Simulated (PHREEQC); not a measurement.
Synthetic water in mmol/kgw, 10 °C, pH 6.56, pe 8.2:

```tsv
constituent	mmol/kgw
Na	335
K	105
Ca	3.31
Mg	43.8
Cl	496
S(6)	17.9
Alkalinity (meq/kgw)	4.2e-05
Sr	0.21
```

Cl is adjusted to close the charge balance.
Valence states are taken as typed.

The numbers come from PHREEQC with the ion-association model, wateq4f.dat.

Each row changes one thing in this solution. Precipitation was switched off in this run.

| case | HCO3- (mol/kgw) | CO2 (mol/kgw) | HSO4- (mol/kgw) | MgOH+ (mol/kgw) | MgHCO3+ (mol/kgw) | NaHCO3 (mol/kgw) | SI of Celestite (SrSO4) | SI of Gypsum (CaSO4:2H2O) |
|---|---|---|---|---|---|---|---|---|
| as made | 3.19e-7 | 1.57e-7 | 6.02e-8 | 5.25e-8 | 4.61e-8 | 2.56e-8 | -0.36 | -1.21 |
| pH from 6.56 to 6.06 at the same alkalinity | 1.10e-6 | [?] | 1.90e-7 | [?] | 1.59e-7 | 8.80e-8 | -0.36 | -1.21 |
| pH from 6.56 to 6.86 at the same alkalinity | 9.19e-8 | [?] | [?] | [?] | 1.33e-8 | 7.38e-9 | -0.36 | -1.21 |
| Alkalinity from 4.2e-05 to 0.000126 mmol/kgw | 3.87e-7 | 1.90e-7 | 6.02e-8 | 5.25e-8 | 5.59e-8 | 3.10e-8 | -0.36 | -1.21 |

**Question.** What belongs in the gaps?

**Answer.** 
- pH from 6.56 to 6.06 at the same alkalinity, CO2 (mol/kgw): 1.70e-6
- pH from 6.56 to 6.06 at the same alkalinity, MgOH+ (mol/kgw): 1.66e-8
- pH from 6.56 to 6.86 at the same alkalinity, CO2 (mol/kgw): 2.26e-8
- pH from 6.56 to 6.86 at the same alkalinity, HSO4- (mol/kgw): 3.02e-8
- pH from 6.56 to 6.86 at the same alkalinity, MgOH+ (mol/kgw): 1.05e-7

Away from 25 °C the constants follow the database's enthalpies or fits; those with neither stay at their 25 °C values.
